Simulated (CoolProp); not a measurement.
A single-stage vapour-compression cycle with the fluid: evaporating at 257.15 K (dew point), condensing at 286.15 K (bubble point), superheat 5 K, subcooling 5 K, compressor efficiency 0.9, no pressure losses. The same conditions are run with several fluids, on thermodynamics alone (safety and materials aside).

Model: reference Helmholtz-energy equation of state of each fluid (R134a: Tillner-Roth 1994; R141b: Lemmon 2006; R245fa: Akasaka 2015; R1123: Akasaka 2020; propane: Lemmon 2009; nitrous oxide: Lemmon 2006), in CoolProp.

```tsv
fluid	cooling COP	pressure ratio	discharge temperature (K)	refrigerating effect (kJ/kg)	volumetric capacity (kJ/m³)
R134a	7.31	2.91	298.9	182	1420
R141b	7.53	3.84	303.6	221	154
R245fa	[?]	3.84	294.5	187	283
R1123	6.90	[?]	301.4	[?]	4470
propane	7.26	2.46	298.7	345	2110
nitrous oxide	6.23	2.13	317.9	224	11400
```

Task: What belongs in the gaps?

Result: 
- R245fa, cooling COP: 7.46
- R1123, pressure ratio: 2.37
- R1123, refrigerating effect (kJ/kg): 158
